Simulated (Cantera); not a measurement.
Source: NASA polynomial tables (part measured, part estimated), evaluated in Cantera. Values are per mole of reaction as written; species without (g) are pure solids or liquids, kept so even where they would boil at 1 bar.

Zr + 2 N2O(g) + 12 H(g) → ZrO2(g) + 4 NH3(g)

| T (K) | ΔH° (kJ) | ΔS° (J/K) | ΔG° (kJ) | log10 K | condensed phases |
|---|---|---|---|---|---|
| 1925 | -3423.6 | -1040.4 | -1420.8 | 38.55 | Zr(β) |
| 2025 | -3429.7 | -1043.5 | -1316.6 | 33.96 | Zr(β) |
| 2125 | -3435.6 | -1046.3 | -1212.1 | 29.79 | Zr(β) |
| 2225 | -3462.7 | -1059.0 | -1106.3 | 25.97 | Zr(l) |
| 2325 | … | … | … | … | Zr(l) |
| 2425 | -3474.2 | -1064.0 | -894.0 | 19.26 | Zr(l) |
| 2525 | -3479.7 | -1066.2 | -787.5 | 16.29 | Zr(l) |
| 2625 | -3484.9 | -1068.2 | -680.8 | 13.55 | Zr(l) |
| 2725 | … | … | … | … | Zr(l) |
| 2825 | -3494.7 | -1071.8 | -466.8 | 8.63 | Zr(l) |

Problem. Fill in the missing entries.

Solution. 
- 2325, ΔH° (kJ): -3468.6
- 2325, ΔS° (J/K): -1061.6
- 2325, ΔG° (kJ): -1000.3
- 2325, log10 K: 22.47
- 2725, ΔH° (kJ): -3489.9
- 2725, ΔS° (J/K): -1070.1
- 2725, ΔG° (kJ): -573.9
- 2725, log10 K: 11.00
